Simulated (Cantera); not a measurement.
Input (Python, Cantera) and output of one run.

```python
import numpy as np
import cantera as ct

gas_names = [...]  # 109 gases of nasa_gas.yaml made of C, Cl, H, Si
cond_names = """
    C(gr) C6H6(L) C7H8(L) C8H18(L),n-octa Si(cr) Si(L) SiC(b)
""".split()


# ... load() reads the species with a 1 bar reference pressure and builds the phases ...
atoms = {
    '(CH3)2SiCl2': {'C': 2, 'H': 6, 'Si': 1, 'CL': 2},
    'CH4': {'C': 1, 'H': 4},
    'H2': {'H': 2},
    'C2H4': {'C': 2, 'H': 4},
}
top_T = {'C(gr)': 4500, 'SiC(b)': 3050}  # K; cautious upper limits of use, not melting points


# ... equilibrate(T, P, feed) seeds the gas with the atoms and calls Mixture.equilibrate('TP', solver="vcs", rtol=1e-11, max_steps=5000) ...
results = []
P = 133.322  # Pa
for T in [1573, 1648, 1723, 1798, 1873, 1948, 2023, 2098, 2173, 2248, 2323, 2398, 2473, 2548]:
    for m in [3.8, 6.7, 12, 21, 36, 64, 110, 200, 350, 610]:
        feed = {'(CH3)2SiCl2': 1, 'CH4': 0.16, 'H2': m, 'C2H4': 0.31}  # mol
        mix = equilibrate(T, P, feed)
        results.append((T, P, feed, dict(zip(mix.species_names, mix.species_moles))))

for T, P, feed, n in results:
    print(f"{T:7g} {feed['H2']:10.4g}  " + (" + ".join(c for c in cond_names if n.get(c, 0) > 1e-12) or "gas only"))
```

Result:

```
   1573        3.8  C(gr) + SiC(b)
   1573        6.7  C(gr) + SiC(b)
   1573         12  C(gr) + SiC(b)
   1573         21  C(gr) + SiC(b)
   1573         36  C(gr) + SiC(b)
   1573         64  C(gr) + SiC(b)
   1573        110  C(gr) + SiC(b)
   1573        200  C(gr) + SiC(b)
   1573        350  C(gr) + SiC(b)
   1573        610  C(gr) + SiC(b)
   1648        3.8  C(gr) + SiC(b)
   1648        6.7  C(gr) + SiC(b)
   1648         12  C(gr) + SiC(b)
   1648         21  C(gr) + SiC(b)
   1648         36  C(gr) + SiC(b)
   1648         64  C(gr) + SiC(b)
   1648        110  C(gr) + SiC(b)
   1648        200  C(gr) + SiC(b)
   1648        350  C(gr) + SiC(b)
   1648        610  C(gr) + SiC(b)
   1723        3.8  C(gr) + SiC(b)
   1723        6.7  C(gr) + SiC(b)
   1723         12  C(gr) + SiC(b)
   1723         21  C(gr) + SiC(b)
   1723         36  C(gr) + SiC(b)
   1723         64  C(gr) + SiC(b)
   1723        110  C(gr) + SiC(b)
   1723        200  C(gr) + SiC(b)
   1723        350  C(gr) + SiC(b)
   1723        610  C(gr) + SiC(b)
   1798        3.8  C(gr) + SiC(b)
   1798        6.7  C(gr) + SiC(b)
   1798         12  C(gr) + SiC(b)
   1798         21  C(gr) + SiC(b)
   1798         36  C(gr) + SiC(b)
   1798         64  C(gr) + SiC(b)
   1798        110  C(gr) + SiC(b)
   1798        200  C(gr) + SiC(b)
   1798        350  C(gr) + SiC(b)
   1798        610  C(gr) + SiC(b)
   1873        3.8  C(gr) + SiC(b)
   1873        6.7  C(gr) + SiC(b)
   1873         12  C(gr) + SiC(b)
   1873         21  C(gr) + SiC(b)
   1873         36  C(gr) + SiC(b)
   1873         64  C(gr) + SiC(b)
   1873        110  C(gr) + SiC(b)
   1873        200  C(gr) + SiC(b)
   1873        350  C(gr) + SiC(b)
   1873        610  C(gr) + SiC(b)
   1948        3.8  C(gr) + SiC(b)
   1948        6.7  C(gr) + SiC(b)
   1948         12  C(gr) + SiC(b)
   1948         21  C(gr) + SiC(b)
   1948         36  C(gr) + SiC(b)
   1948         64  C(gr) + SiC(b)
   1948        110  C(gr) + SiC(b)
   1948        200  C(gr) + SiC(b)
   1948        350  C(gr) + SiC(b)
   1948        610  C(gr) + SiC(b)
   2023        3.8  C(gr) + SiC(b)
   2023        6.7  C(gr) + SiC(b)
   2023         12  C(gr) + SiC(b)
   2023         21  C(gr) + SiC(b)
   2023         36  C(gr) + SiC(b)
   2023         64  C(gr) + SiC(b)
   2023        110  C(gr) + SiC(b)
   2023        200  C(gr) + SiC(b)
   2023        350  C(gr)
   2023        610  C(gr)
   2098        3.8  C(gr) + SiC(b)
   2098        6.7  C(gr) + SiC(b)
   2098         12  C(gr) + SiC(b)
   2098         21  C(gr) + SiC(b)
   2098         36  C(gr) + SiC(b)
   2098         64  C(gr) + SiC(b)
   2098        110  C(gr)
   2098        200  C(gr)
   2098        350  C(gr)
   2098        610  C(gr)
   2173        3.8  C(gr) + SiC(b)
   2173        6.7  C(gr) + SiC(b)
   2173         12  C(gr) + SiC(b)
   2173         21  C(gr) + SiC(b)
   2173         36  C(gr)
   2173         64  C(gr)
   2173        110  C(gr)
   2173        200  C(gr)
   2173        350  C(gr)
   2173        610  C(gr)
   2248        3.8  C(gr) + SiC(b)
   2248        6.7  C(gr)
   2248         12  C(gr)
   2248         21  C(gr)
   2248         36  C(gr)
   2248         64  C(gr)
   2248        110  C(gr)
   2248        200  C(gr)
   2248        350  C(gr)
   2248        610  gas only
   2323        3.8  C(gr)
   2323        6.7  C(gr)
   2323         12  C(gr)
   2323         21  C(gr)
   2323         36  C(gr)
   2323         64  C(gr)
   2323        110  C(gr)
   2323        200  C(gr)
   2323        350  gas only
   2323        610  gas only
   2398        3.8  C(gr)
   2398        6.7  C(gr)
   2398         12  C(gr)
   2398         21  C(gr)
   2398         36  C(gr)
   2398         64  C(gr)
   2398        110  C(gr)
   2398        200  C(gr)
   2398        350  gas only
   2398        610  gas only
   2473        3.8  C(gr)
   2473        6.7  C(gr)
   2473         12  C(gr)
   2473         21  C(gr)
   2473         36  C(gr)
   2473         64  C(gr)
   2473        110  C(gr)
   2473        200  gas only
   2473        350  gas only
   2473        610  gas only
   2548        3.8  C(gr)
   2548        6.7  C(gr)
   2548         12  C(gr)
   2548         21  C(gr)
   2548         36  C(gr)
   2548         64  C(gr)
   2548        110  gas only
   2548        200  gas only
   2548        350  gas only
   2548        610  gas only
```

These are equilibrium values from Cantera (NASA tables, ideal gas, pure condensed phases), not measurements of a reactor. The feed counts by its element totals alone. The tables' values for SiCl3 are old estimates.
